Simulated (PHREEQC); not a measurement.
Dissolve 0.0076 mol/kgw NaHCO3, 0.66 mol/kgw K2HPO4 and 0.067 mol/kgw NaCl at 25 °C. Closed to the air; pH follows from the charge balance.

Equilibrium calculation in PHREEQC: ion-association model, wateq4f.dat.

### Question
The ionic strength comes out as 1.74 mol/kgw. What activity coefficients do HCO3-, OH-, NaHPO4-, NaCO3-, PO4-3 get?

### Answer
HCO3- 0.63, OH- 0.54, NaHPO4- 0.63, NaCO3- 0.63, PO4-3 0.012.

No solid was allowed to form. The ionic strength is past about 0.7 mol/kgw, beyond the range of this activity model, so the values are rough. Species that the database lacks are ignored. H3PO4, which wateq4f.dat lacks, is added to it with the constant of phreeqc.dat.
